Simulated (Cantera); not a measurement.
A Cantera script and what it prints.

```python
import numpy as np
import cantera as ct

gas_names = """
    C CCL CCL2 CCL3 CCL4 CH CHCL CHCL3 CH2 CH2CL2 CH3 CH3CL CH4 C2 C2CL2 C2CL4 C2CL6 C2H C2HCL
    C2H2,acetylene C2H2,vinylidene C2H3,vinyl C2H4 C2H5 C2H6 C3 C3H3,propargyl C3H4,allene C3H4,propyne
    C3H4,cyclo- C3H5,allyl C3H6,propylene C3H6,cyclo- C3H7,n-propyl C3H7,i-propyl C3H8 C4 C4H2
    C4H4,1,3-cyclo- C4H6,butadiene C4H6,2-butyne C4H6,cyclo- C4H8,1-butene C4H8,cis2-buten
    C4H8,tr2-butene C4H8,isobutene C4H8,cyclo- C4H9,n-butyl C4H9,i-butyl C4H9,s-butyl C4H9,t-butyl
    C4H10,isobutane C4H10,n-butane C5 C5H6,1,3cyclo- C5H8,cyclo- C5H10,1-pentene C5H10,cyclo-
    C5H11,pentyl C5H11,t-pentyl C5H12,n-pentane C5H12,i-pentane CH3C(CH3)2CH3 C6H2 C6H5,phenyl C6H6
    C6H10,cyclo- C6H12,1-hexene C6H12,cyclo- C6H13,n-hexyl C7H7,benzyl C7H8 C7H14,1-heptene
    C7H15,n-heptyl C7H16,n-heptane C8H8,styrene C8H10,ethylbenz C8H16,1-octene C8H17,n-octyl
    C8H18,isooctane C8H18,n-octane C9H19,n-nonyl C10H8,naphthale C10H21,n-decyl C12H9,o-bipheny
    C12H10,bipheny CL CL2 H HCL H2 Si SiC SiC2 SiC4H12 SiCL SiCL2 SiCL3 SiCL4 SiH SiHCL3 SiH2 SiH2CL2
    SiH3 SiH3CL SiH4 Si2 Si2C Si3
""".split()
cond_names = """
    C(gr) C6H6(L) C7H8(L) C8H18(L),n-octa Si(cr) Si(L) SiC(b)
""".split()


def load(file, names, dense=False):
    # The tables refer to 1 bar. Condensed volumes are neglected.
    table = {s.name: s for s in ct.Species.list_from_file(file)}
    out = []
    for n in names:
        d = dict(table[n].input_data)
        d["thermo"] = dict(d["thermo"], **{"reference-pressure": 1e5})
        if dense:
            d["equation-of-state"] = {"model": "constant-volume", "density": "1e6 g/cm^3"}
        out.append(ct.Species.from_dict(d))
    return out


gas = ct.Solution(thermo="ideal-gas", species=load("nasa_gas.yaml", gas_names))
cond = {s.name: ct.Solution(thermo="fixed-stoichiometry", species=[s], name=s.name)
        for s in load("nasa_condensed.yaml", cond_names, dense=True)}
atoms = {
    'CH3SiCl3': {'C': 1, 'H': 3, 'Si': 1, 'CL': 3},
    'C3H8': {'C': 3, 'H': 8},
    'H2': {'H': 2},
}
top_T = {'C(gr)': 4500, 'SiC(b)': 3050}  # K; cautious upper limits of use, not melting points


def equilibrate(T, P, feed):
    n = {}
    for name, mol in feed.items():
        for a, k in atoms[name].items():
            n[a] = n.get(a, 0.0) + k * mol
    gas.TPX = T, P, n
    mass = sum(n.values()) * gas.mean_molecular_weight
    gas.equilibrate("TP")
    valid = [c for c in cond.values() if c.min_temp <= T <= top_T.get(c.name, c.max_temp)]
    mix = ct.Mixture([(gas, mass / gas.mean_molecular_weight)] + [(c, 0.0) for c in valid])
    mix.T, mix.P = T, P
    mix.equilibrate("TP", solver="vcs", rtol=1e-11, max_steps=5000)
    return mix


results = []
T = 1548.15  # K
P = 133.322  # Pa
for m in [1.7, 4.5, 7.4, 10, 13, 16, 19, 22]:
    feed = {'CH3SiCl3': 1, 'C3H8': 0.016, 'H2': m}  # mol
    mix = equilibrate(T, P, feed)
    results.append((T, P, feed, dict(zip(mix.species_names, mix.species_moles))))

top = {s: max(r[3][s] / sum(r[3][g] for g in gas_names) for r in results) for s in gas_names}
cols = sorted((s for s in top if top[s] > 1e-05), key=lambda s: -top[s])[:7]
seen = [c for c in cond_names if any(r[3].get(c, 0) > 1e-12 for r in results)]
print("log10 of partial pressures in bar; condensed amounts in mol")
print(f"{'n(H2)':>10s}" + "".join(f"{s[:9]:>10s}" for s in cols + seen))
for T, P, feed, n in results:
    ng = sum(n[g] for g in gas_names)
    print(f"{feed['H2']:10.4g}" + "".join(f"{np.log10(max(n[s] / ng * P / 1e5, 1e-99)):10.3f}" for s in cols)
          + "".join(f"{n.get(c, 0):10.4g}" for c in seen))
```

Output:

```
log10 of partial pressures in bar; condensed amounts in mol
     n(H2)        H2       HCL     SiCL2     SiCL3         H        CL     SiCL4     C(gr)    SiC(b)
       1.7    -3.276    -3.115    -4.491    -5.702    -6.149    -6.086    -6.466    0.1718    0.8762
       4.5    -3.090    -3.294    -5.034    -6.517    -6.056    -6.357    -7.552    0.1023    0.9456
       7.4    -3.020    -3.428    -5.373    -7.025    -6.021    -6.527    -8.230   0.08187    0.9659
        10    -2.988    -3.522    -5.593    -7.355    -6.005    -6.637    -8.670   0.07319    0.9745
        13    -2.965    -3.610    -5.792    -7.654    -5.993    -6.736    -9.068   0.06733    0.9802
        16    -2.949    -3.683    -5.954    -7.896    -5.986    -6.817    -9.392   0.06359    0.9839
        19    -2.939    -3.746    -6.090    -8.100    -5.980    -6.885    -9.664   0.06098    0.9864
        22    -2.931    -3.801    -6.207    -8.277    -5.976    -6.944    -9.900   0.05904    0.9882
```

These are equilibrium values from Cantera (NASA tables, ideal gas, pure condensed phases), not measurements of a reactor. The feed counts by its element totals alone. The tables' values for SiCl3 are old estimates; treat these amounts as uncertain.
